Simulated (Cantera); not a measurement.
**Reactions in the system H-N-O-Zr**

Cantera with NASA thermochemical tables; ideal gases at 1 bar, condensed phases pure. Values are per mole of reaction as written; species without (g) are pure solids or liquids, kept so even where they would boil at 1 bar.

2 NH₃(g) + 3 ZrO₂(g) ⇌ 3 Zr + N₂(g) + 3 H₂O₂(g)

| T (K) | ΔH° (kJ) | ΔS° (J/K) | ΔG° (kJ) | log10 K | condensed phases |
|---|---|---|---|---|---|
| 700 | 550.1 | -176.8 | 673.9 | -50.28 | Zr(α) |
| 900 | 555.3 | -170.3 | 708.6 | -41.12 | Zr(α) |
| 1100 | 561.7 | -163.9 | 742.0 | -35.23 | Zr(α) |
| 1300 | 579.1 | -148.8 | 772.5 | -31.04 | Zr(β) |
| 1500 | 584.6 | -144.9 | 801.9 | -27.92 | Zr(β) |
| 1700 | 590.9 | -140.9 | 830.5 | -25.52 | Zr(β) |
